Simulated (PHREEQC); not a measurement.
A PHREEQC input (ion-association model, phreeqc.dat):

```
SOLUTION 1
  temp 30
  units mg/L
  pH 6.64
  pe 12.6
  Na 1.33
  K 3.59
  Ca 0.447
  Mg 0.525
  Cl 2.08
  S(6) 0.774 as SO4
  Alkalinity 8.21 as HCO3
  B 0.00133
  Li 0.0143
  Sr 0.248
END
USE solution 7
EQUILIBRIUM_PHASES 1
  Celestite 0 0
  CO2(g) -2.5 10
END
```

It stops with these messages:

```
ERROR: Solution 7 not found.
```

The fault: USE names a solution that was never defined. The line should read `USE solution 1` where the input has `USE solution 7`. With the mend the run ends at pH 6.47 and ionic strength 0.000260 mol/kgw.
